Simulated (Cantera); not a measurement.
Input: 1 mol acetone, 0.8 mol NH3, 6.8 mol N2, equilibrated at 0.300 bar.

Method: chemical equilibrium by Gibbs-energy minimisation in Cantera with the NASA 1993 tables (ideal gas, pure condensed phases). Candidate condensed phases: C, C6H6, C7H8, C8H18, H2O; 136 gas species. The feed counts by its element totals alone. Kinetics and transport are ignored. All values below are at 1273 K.

Base state: N2 0.581, H2 0.338, CO 0.0806, CH4 0.000322, H2O 9.72e-5, HCN 7.07e-5, CO2 1.40e-5 (mole fractions); condensed: C(graphite).

Task: What changes in the equilibrium state with this change: acetone replaced by n-butane?

Result: 
```
species             before     after
----------------  --------  --------
N2                   0.581     0.538
H2                   0.338     0.462
CH4               0.000322  0.000601
CO                  0.0806         0
H2O                9.72e-5         0
CO2                1.40e-5         0
HCN                7.07e-5   7.95e-5
C(graphite), mol      2.00      3.99
```
